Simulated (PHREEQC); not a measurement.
Part of a PHREEQC output (ion-association model, wateq4f.dat) (species under 1e-09 mol/kgw left out):

```
Initial solution 1.

-----------------------------Solution composition------------------------------

	Elements           Molality       Moles

	B                 5.500e-02   5.500e-02
	Ni                1.300e-02   1.300e-02
	S(6)              1.300e-02   1.300e-02

----------------------------Description of solution----------------------------

                                       pH  =   5.363      Charge balance
                                       pe  =   4.000
                        Activity of water  =   0.999
                 Ionic strength (mol/kgw)  =   3.715e-02
                       Mass of water (kg)  =   1.000e+00
                 Total alkalinity (eq/kg)  =  -1.654e-13
                       Temperature (°C)  =  10.00
                  Electrical balance (eq)  =  -9.486e-13
 Percent error, 100*(Cat-|An|)/(Cat+|An|)  =  -0.00
                               Iterations  =   6
                                  Total H  = 1.111774e+02
                                  Total O  = 5.572322e+01

----------------------------Distribution of species----------------------------

                                               Log       Log       Log    mole V
   Species          Molality    Activity  Molality  Activity     Gamma  cm³/mol

   H+              4.994e-06   4.337e-06    -5.302    -5.363    -0.061      0.00
   H2O             5.551e+01   9.987e-01     1.744    -0.001     0.000     18.02
B             5.500e-02
   H3BO3           5.499e-02   5.547e-02    -1.260    -1.256     0.004     (0)
   H2BO3-          6.677e-06   5.517e-06    -5.175    -5.258    -0.083     (0)
Ni            1.300e-02
   Ni+2            9.286e-03   4.658e-03    -2.032    -2.332    -0.300     (0)
   NiSO4           3.712e-03   3.744e-03    -2.430    -2.427     0.004     (0)
   Ni(SO4)2-2      2.168e-06   1.088e-06    -5.664    -5.964    -0.300     (0)
   NiOH+           5.796e-08   4.878e-08    -7.237    -7.312    -0.075     (0)
S(6)          1.300e-02
   SO4-2           9.282e-03   4.722e-03    -2.032    -2.326    -0.294     (0)
   NiSO4           3.712e-03   3.744e-03    -2.430    -2.427     0.004     (0)
   Ni(SO4)2-2      2.168e-06   1.088e-06    -5.664    -5.964    -0.300     (0)
   HSO4-           1.742e-06   1.466e-06    -5.759    -5.834    -0.075     (0)

------------------------------Saturation indices-------------------------------

  Phase               SI** log IAP   log K(283 K,   1 atm)

  Bunsenite        -4.99      8.39   13.38  NiO
  H2(g)           -18.73    -21.81   -3.08  H2
  H2O(g)           -1.92     -0.00    1.92  H2O
  Morenosite       -2.19     -4.66   -2.47  NiSO4:7H2O
  Ni(OH)2          -1.22      8.39    9.62  Ni(OH)2
  Ni4(OH)6SO4     -11.48     20.52   32.00  Ni4(OH)6SO4
  O2(g)           -51.10    -53.86   -2.77  O2
  Retgersite       -2.58     -4.66   -2.08  NiSO4:6H2O

**For a gas, SI = log10(fugacity). Fugacity = pressure * phi / 1 atm.
  For ideal gases, phi = 1.
```

Problem. What share of the Ni does its main species hold, and what mean charge does dissolved Ni carry?

Solution. Ni+2 holds 71 % of the Ni; over all its species the charge per Ni is 1.43.

Precipitation was switched off in this run. In wateq4f.dat the enthalpy of Ni(OH)2 has the wrong sign, so its saturation index can't be trusted away from 25 °C. Constants without temperature data keep their 25 °C values here. Rows of some solids may be left out of the saturation table. The pe isn't typed and stays at its default of 4, so the indices of metals, sulfur and redox gases mean little. Solids whose constants lack an enthalpy keep their 25 °C log K in the table.
